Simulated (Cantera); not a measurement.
Input: 1 mol Al, 13 mol NH3, 25 mol CO, at 1800 K and 75.0 Torr.

Cantera equilibrium calculation (NASA polynomials, part measured and part estimated; ideal gas, pure solids and liquids). Candidate condensed phases: Al, AlN, Al2O3, C, C6H6, C7H8, C8H18, H2O; 148 gas species. Mutual solubility and eutectic melting of coexisting phases are not modelled. The numbers say what is thermodynamically allowed, not how fast it happens.

Base state: CO 0.494, H2 0.385, N2 0.119, HCN 0.000963, H 0.000703, HNC 3.65e-5, C2H2 (acetylene) 3.63e-5, Al 2.76e-5 (mole fractions); condensed: AlN(s) + Al2O3(s).

Problem. What changes in the equilibrium state with this change: pressure from 75.0 Torr to 143 Torr?

Solution. 
| species | before | after |
|---|---|---|
| CO | 0.494 | 0.475 |
| H2 | 0.385 | 0.393 |
| N2 | 0.119 | 0.131 |
| Al | 2.76e-5 | 9.38e-6 |
| CH4 | 8.38e-6 | 2.25e-5 |
| C2H2 (acetylene) | 3.63e-5 | 6.89e-5 |
| AlN(s), mol | 0.962 | 0 |
| Al2O3(s), mol | 0.0179 | 0.500 |
| C(graphite), mol | 0 | 1.42 |
